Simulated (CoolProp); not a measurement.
A simple Rankine cycle with diethyl ether: condensing at 311.15 K, boiler at 1.09 MPa, turbine inlet 402.1 K, turbine efficiency 0.85, pump efficiency 0.8, no recuperator. Each further row changes one setting.

Values from CoolProp's reference Helmholtz-energy equation of state, Thol 2014.

| case | thermal efficiency (%) | net work (kJ/kg) | heat in (kJ/kg) | turbine exit temperature (K) | volume ratio over the turbine |
|---|---|---|---|---|---|
| as stated | 14.2 | 69.8 | 490 | 347.6 | 10.1 |
| turbine inlet 422.1 K | 14.1 | 75.5 | 537 | 369.4 | 9.75 |
| condensing temperature 303.15 K | … | 78.6 | 509 | 342.1 | 13.3 |
| boiler pressure 0.763 MPa | 12.3 | … | 504 | 359.1 | 6.69 |
| turbine efficiency 0.75 | 12.5 | 61.3 | 490 | … | 10.3 |

**Question.** What belongs in the gaps?

**Answer.** 
- condensing temperature 303.15 K, thermal efficiency (%): 15.4
- boiler pressure 0.763 MPa, net work (kJ/kg): 62.1
- turbine efficiency 0.75, turbine exit temperature (K): 352.2
